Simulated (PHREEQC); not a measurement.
PHREEQC input (Pitzer model, pitzer.dat):

```
SOLUTION 1
  temp 25
  units mol/kgw
  pH 7 charge
  Cl 2.88
  Li 2.3
  S(6) 0.0385
  K 0.077
  Mg 0.29
END
```

Output (species under 1e-10 mol/kgw left out):

```
Initial solution 1.

-----------------------------Solution composition------------------------------

	Elements           Molality       Moles

	Cl                2.880e+00   2.880e+00
	K                 7.700e-02   7.700e-02
	Li                2.300e+00   2.300e+00
	Mg                2.900e-01   2.900e-01
	S(6)              3.850e-02   3.850e-02

----------------------------Description of solution----------------------------

                                       pH  =   6.104      Charge balance
                                       pe  =   4.000
    Specific Conductance (µS/cm,  25°C)  = 146577
                        Density (g/cm³)  =   1.07226
                               Volume (L)  =   1.05555
                        Activity of water  =   0.881
                 Ionic strength (mol/kgw)  =   3.285e+00
                       Mass of water (kg)  =   1.000e+00
                 Total alkalinity (eq/kg)  =   3.509e-16
                       Temperature (°C)  =  25.00
                  Electrical balance (eq)  =   1.733e-14
 Percent error, 100*(Cat-|An|)/(Cat+|An|)  =   0.00
                               Iterations  =  11
                         Gamma iterations  =   5
                      Osmotic coefficient  =   1.25845
                         Density of water  =   0.99704
                                  Total H  = 1.110124e+02
                                  Total O  = 5.566022e+01

----------------------------Distribution of species----------------------------

                                                    MacInnes  MacInnes
                                MacInnes       Log       Log       Log    mole V
   Species          Molality    Activity  Molality  Activity     Gamma  cm³/mol

   H+              3.126e-07   7.863e-07    -6.505    -6.104     0.401      0.00
   OH-             7.713e-08   1.134e-08    -7.113    -7.945    -0.833      1.15
   H2O             5.551e+01   8.811e-01     1.744    -0.055     0.000     18.07
Cl            2.880e+00
   Cl-             2.880e+00   1.645e+00     0.459     0.216    -0.243     19.61
K             7.700e-02
   K+              7.700e-02   8.030e-02    -1.114    -1.095     0.018     10.93
Li            2.300e+00
   Li+             2.300e+00   4.937e+00     0.362     0.693     0.332     -0.06
Mg            2.900e-01
   Mg+2            2.900e-01   3.387e-01    -0.538    -0.470     0.067    -18.99
   MgOH+           4.214e-07   5.891e-07    -6.375    -6.230     0.145     (0)
S(6)          3.850e-02
   SO4-2           3.850e-02   5.931e-04    -1.415    -3.227    -1.812     23.24
   HSO4-           1.860e-07   4.443e-08    -6.731    -7.352    -0.622     41.67

------------------------------Saturation indices-------------------------------

  Phase               SI** log IAP   log K(298 K,   1 atm)

  Arcanite         -3.54     -5.42   -1.88  K2SO4
  Bischofite       -4.96     -0.37    4.59  MgCl2:6H2O
  Brucite          -5.48    -16.36  -10.88  Mg(OH)2
  Carnallite       -5.67     -1.25    4.42  KMgCl3:6H2O
  Epsomite         -2.23     -4.08   -1.85  MgSO4:7H2O
  H2O(g)           -1.56     -0.05    1.50  H2O
  Hexahydrite      -2.46     -4.03   -1.57  MgSO4:6H2O
  Kainite          -4.55     -4.74   -0.19  KMgClSO4:3H2O
  Kieserite        -3.48     -3.75   -0.27  MgSO4:H2O
  Leonhardite      -3.03     -3.92   -0.89  MgSO4:4H2O
  Leonite          -5.36     -9.33   -3.98  K2Mg(SO4)2:4H2O
  MgCl2_2H2O      -14.70     -0.15   14.56  MgCl2:2H2O
  MgCl2_4H2O       -7.24     -0.26    6.98  MgCl2:4H2O
  Misenite        -57.17    -67.98  -10.81  K8H6(SO4)7
  Pentahydrite     -2.69     -3.97   -1.28  MgSO4:5H2O
  Schoenite        -5.12     -9.44   -4.33  K2Mg(SO4)2:6H2O
  Sylvite          -1.78     -0.88    0.90  KCl

**For a gas, SI = log10(fugacity). Fugacity = pressure * phi / 1 atm.
  For ideal gases, phi = 1.
```

Precipitation was switched off in this run. Rows of some solids may be left out of the saturation table. The pe isn't typed and stays at its default of 4, so the indices of metals, sulfur and redox gases mean little.
